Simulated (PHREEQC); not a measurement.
Consider water at 25 °C with 0.0077 mol HF, 0.00023 mol (CH3)4NF and 0.015 mol H3PO4 per kg of water. Closed to the air; pH follows from the charge balance.

Equilibrium calculation in PHREEQC: ion-association model, wateq4f.dat.

| quantity | before | after |
|---|---|---|
| pH | 2.13 | 2.19 |
| ionic strength (mol/kgw) | 0.00825 | 0.0152 |
| H2PO4- (mol/kgw) | 0.00754 | 0.00812 |
| H3PO4 (mol/kgw) | 0.00746 | 0.00688 |
| HF (mol/kgw) | 0.00695 | 0.00514 |
| F- (mol/kgw) | 0.000693 | 0.000600 |

**Question.** What was changed between the two runs?
(A) H3PO4 replaced by Na2HPO4 at the same molality
(B) HF replaced by NH4BF4 at the same molality
(C) HF replaced by NaF at the same molality
(D) (CH3)4NF from 0.00023 to 0.000115 mol/kgw
(E) HF from 0.0077 to 0.00077 mol/kgw

**Answer.** B, HF replaced by NH4BF4 at the same molality

This is a speciation only: nothing precipitates in the calculation. (CH3)4N+ isn't in the database: it is added as a free cation with an ion size of 4 Å. H3PO4, which wateq4f.dat lacks, is added to it with the constant of phreeqc.dat. Real BF4- forms and hydrolyses slowly; the run takes it at equilibrium.
